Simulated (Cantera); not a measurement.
Standard-state values (1 bar) from the NASA 1993 polynomials, evaluated with Cantera. Values are per mole of reaction as written; species without (g) are pure solids or liquids, kept so even where they would boil at 1 bar.

3 H(g) + O₃(g) + 3 Cs ⇌ 3 CsOH

| T (K) | ΔH° (kJ) | ΔS° (J/K) | ΔG° (kJ) | log10 K | condensed phases |
|---|---|---|---|---|---|
| 500 | -2025.5 | -506.2 | -1772.5 | 185.16 | Cs(l), CsOH(s) |
| 575 | -2021.9 | -499.4 | -1734.8 | 157.59 | Cs(l), CsOH(s) |
| 650 | -2005.0 | -470.9 | -1699.0 | 136.53 | Cs(l), CsOH(l) |
| 725 | ___ | ___ | ___ | ___ | Cs(l), CsOH(l) |
| 800 | -1998.8 | -462.2 | -1629.0 | 106.36 | Cs(l), CsOH(l) |
| 875 | -1995.7 | -458.6 | -1594.5 | 95.18 | Cs(l), CsOH(l) |
| 950 | -1992.8 | -455.4 | -1560.2 | 85.78 | Cs(l), CsOH(l) |
| 1025 | -1990.0 | -452.5 | -1526.1 | 77.77 | Cs(l), CsOH(l) |
| 1100 | -1987.4 | -450.1 | -1492.3 | 70.86 | Cs(l), CsOH(l) |
| 1175 | ___ | ___ | ___ | ___ | Cs(l), CsOH(l) |
| 1250 | ___ | ___ | ___ | ___ | Cs(l), CsOH(l) |

Question: Fill in the missing entries.

Answer: 
- 725, ΔH° (kJ): -2001.9
- 725, ΔS° (J/K): -466.3
- 725, ΔG° (kJ): -1663.8
- 725, log10 K: 119.87
- 1175, ΔH° (kJ): -1985.0
- 1175, ΔS° (J/K): -448.0
- 1175, ΔG° (kJ): -1458.6
- 1175, log10 K: 64.84
- 1250, ΔH° (kJ): -1982.9
- 1250, ΔS° (J/K): -446.2
- 1250, ΔG° (kJ): -1425.1
- 1250, log10 K: 59.55
